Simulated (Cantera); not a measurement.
Cantera run:

```python
import numpy as np
import cantera as ct

gas_names = """
    C CN CO CO2 C2 CCN CNC C2N2 C2O C3 C3O2 C4 C4N2 C5 N NCO NO NO2 NO3 N2 N2O O O2 O3 Si SiC SiC2 SiN
    SiO SiO2 Si2 Si2C Si2N Si3
""".split()
cond_names = """
    C(gr) Si(cr) Si(L) SiC(b) SiO2(Lqz) SiO2(hqz) SiO2(L) Si2N2O(s) Si3N4(a)
""".split()


# ... load() reads the species with a 1 bar reference pressure and builds the phases ...
atoms = {
    'SiC': {'Si': 1, 'C': 1},
    'CO2': {'C': 1, 'O': 2},
    'N2': {'N': 2},
}
top_T = {'C(gr)': 4500, 'SiC(b)': 3050, 'Si2N2O(s)': 2100, 'Si3N4(a)': 2400}  # K; cautious upper limits of use, not melting points


# ... equilibrate(T, P, feed) seeds the gas with the atoms and calls Mixture.equilibrate('TP', solver="vcs", rtol=1e-11, max_steps=5000) ...
results = []
feed = {'SiC': 1, 'CO2': 0.2, 'N2': 1.5}  # mol
T = 1100  # K
P = 93  # Pa
mix = equilibrate(T, P, feed)
results.append((T, P, feed, dict(zip(mix.species_names, mix.species_moles))))
print(gas.report(threshold=0.001))
for i in range(1, mix.n_phases):
    print(f"{mix.phase(i).name:16s} {mix.phase_moles(i):12.5e} mol")
```

Result:

```
       temperature   1100 K
          pressure   93 Pa
           density   0.00028486 kg/m^3
  mean mol. weight   28.014 kg/kmol
   phase of matter   gas

                          1 kg             1 kmol
                     ---------------   ---------------
          enthalpy        8.8378e+05        2.4758e+07  J
   internal energy         5.573e+05        1.5612e+07  J
           entropy             10329        2.8935e+05  J/K
    Gibbs function       -1.0478e+07       -2.9353e+08  J
 heat capacity c_p            1184.5             33183  J/K
 heat capacity c_v            887.71             24868  J/K

                      mass frac. Y      mole frac. X     chem. pot. / RT
                     ---------------   ---------------   ---------------
                N2                 1                 1           -32.094
     [  +33 minor]        6.4245e-07        6.4253e-07

C(gr)             1.20000e+00 mol
Si(cr)            0.00000e+00 mol
SiC(b)            0.00000e+00 mol
SiO2(hqz)         0.00000e+00 mol
Si2N2O(s)         3.99999e-01 mol
Si3N4(a)          6.66671e-02 mol
```

Method: chemical equilibrium by Gibbs-energy minimisation in Cantera with the NASA 1993 tables (ideal gas, pure condensed phases). N2 is the only nitrogen source here; it is nearly inert below about 1500 K, so the nitride shown seldom forms there in practice. Mutual solubility and eutectic melting of coexisting phases are not modelled.
